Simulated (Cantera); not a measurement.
A Cantera script and what it prints.

```python
import numpy as np
import cantera as ct

gas_names = """
    N2O N
""".split()
cond_names = """
    Ti(a) Ti(b) Ti(L) Ti2O3(a) Ti2O3(b) Ti2O3(L)
""".split()


# ... load() reads the species with a 1 bar reference pressure and builds the phases ...
species = {s.name: s for s in load("nasa_gas.yaml", gas_names) + load("nasa_condensed.yaml", cond_names)}
# Each term lists the table entries of one substance; the one whose range holds T is used.
reactions = {
    '2 Ti + 3 N2O(g) = Ti2O3 + 6 N(g)':
        [(-2, ['Ti(a)', 'Ti(b)', 'Ti(L)']), (-3, ['N2O']), (1, ['Ti2O3(a)', 'Ti2O3(b)', 'Ti2O3(L)']), (6, ['N'])],
}


def pick(names, T):
    return next(species[n] for n in names if species[n].thermo.min_temp <= T <= species[n].thermo.max_temp)


results = []
for label, terms in reactions.items():
    print(label)
    print("     T/K   dH/kJ  dS/(J/K)   dG/kJ   log10 K")
    for T in [300, 1848, 1998, 2148, 2298, 2448, 2598, 2748, 2898]:
        used = [(nu, pick(names, T)) for nu, names in terms]
        dH = sum(nu * s.thermo.h(T) for nu, s in used) / 1e6
        dS = sum(nu * s.thermo.s(T) for nu, s in used) / 1e3
        dG = dH - T * dS / 1e3
        logK = -dG * 1e6 / (ct.gas_constant * T * np.log(10))
        results.append((label, T, dH, dS, dG, logK, [s.name for _, s in used]))
        print(f"{T:8g} {dH:8.1f} {dS:8.1f} {dG:8.1f} {logK:8.2f}")
```

Output:

```
2 Ti + 3 N2O(g) = Ti2O3 + 6 N(g)
     T/K   dH/kJ  dS/(J/K)   dG/kJ   log10 K
     300   1070.5    276.2    987.7  -171.97
    1848   1129.3    360.0    464.1   -13.12
    1998   1101.7    345.8    410.9   -10.74
    2148   1206.5    395.3    357.4    -8.69
    2298   1206.8    395.5    298.1    -6.77
    2448   1207.0    395.5    238.7    -5.09
    2598   1207.1    395.6    179.4    -3.61
    2748   1207.1    395.6    120.1    -2.28
    2898   1207.0    395.5     60.7    -1.09
```

Standard-state values (1 bar) from the NASA 1993 polynomials, evaluated with Cantera. Condensed species are held in their standard states even where they would react or evaporate.
